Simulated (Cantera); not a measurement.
A freely propagating, adiabatic, planar premixed flame of C2H6 : O2 : N2 = 1 : 2.92 : 11 (molar parts), unburnt at 573 K and 2.27 atm; unity-Lewis-number transport, grid criteria slope 0.08 and curve 0.16, no radiation.

Model: GRI-Mech 3.0 (53 species, 325 reactions), integrated in Cantera. Unity Lewis numbers drop preferential diffusion, which matters most where H2 and H carry the flame. Burning velocities carry a grid error of a few per cent, more on coarse grids.

### Question
Predict: laminar burning velocity; thermal thickness; peak x(HCN); peak x(HCO); peak x(C2H2).

### Answer
```
Item                         Result
------------------------  ---------
laminar burning velocity  73.5 cm/s
thermal thickness          0.179 mm
peak x(HCN)                 1.73e-5
peak x(HCO)                 5.50e-5
peak x(C2H2)                0.00176
```
